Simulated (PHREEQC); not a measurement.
**Brackish or sea water: speciation**

Synthetic water in mg/kgw, 25 °C, pH 6.41, pe 2.2:

```json
[
 {"constituent": "Na", "mg/kgw": "2400"},
 {"constituent": "K", "mg/kgw": "78.4"},
 {"constituent": "Ca", "mg/kgw": "101"},
 {"constituent": "Mg", "mg/kgw": "169"},
 {"constituent": "Cl", "mg/kgw": "4050"},
 {"constituent": "S(6) as SO4", "mg/kgw": "582"},
 {"constituent": "Alkalinity as HCO3", "mg/kgw": "1.57e-07"},
 {"constituent": "Sr", "mg/kgw": "9.9"}
]
```

Cl is adjusted to close the charge balance.
Valence states are taken as typed.

Computed with PHREEQC (ion-association model, phreeqc.dat).

Each row changes one thing in this solution. Precipitation was switched off in this run.

```json
[
 {"case": "as made", "Mg+2 (mol/kgw)": "0.00619", "SO4-2 (mol/kgw)": "0.00431", "Ca+2 (mol/kgw)": "0.00231", "MgSO4 (mol/kgw)": "0.000766", "NaSO4- (mol/kgw)": "0.000750", "CaSO4 (mol/kgw)": "0.000207", "SI of Gypsum (CaSO4:2H2O)": "-1.34", "SI of Halite (NaCl)": "-3.74"},
 {"case": "Mg from 169 to 338 mg/kgw", "Mg+2 (mol/kgw)": "0.0126", "SO4-2 (mol/kgw)": "0.00391", "Ca+2 (mol/kgw)": "0.00235", "MgSO4 (mol/kgw)": "0.00130", "NaSO4- (mol/kgw)": "0.000651", "CaSO4 (mol/kgw)": "0.000174", "SI of Gypsum (CaSO4:2H2O)": "-1.42", "SI of Halite (NaCl)": "-3.70"},
 {"case": "all concentrations times 4 at the same typed pH", "Mg+2 (mol/kgw)": "0.0239", "SO4-2 (mol/kgw)": "0.0134", "Ca+2 (mol/kgw)": "0.00909", "MgSO4 (mol/kgw)": "0.00388", "NaSO4- (mol/kgw)": "0.00578", "CaSO4 (mol/kgw)": "0.000989", "SI of Gypsum (CaSO4:2H2O)": "-0.63", "SI of Halite (NaCl)": "-2.63"},
 {"case": "pH from 6.41 to 6.71 at the same alkalinity", "Mg+2 (mol/kgw)": "0.00619", "SO4-2 (mol/kgw)": "0.00431", "Ca+2 (mol/kgw)": "0.00231", "MgSO4 (mol/kgw)": "0.000766", "NaSO4- (mol/kgw)": "0.000750", "CaSO4 (mol/kgw)": "0.000207", "SI of Gypsum (CaSO4:2H2O)": "-1.34", "SI of Halite (NaCl)": "-3.74"}
]
```

Some of these states are supersaturated (in Celestite, for instance).
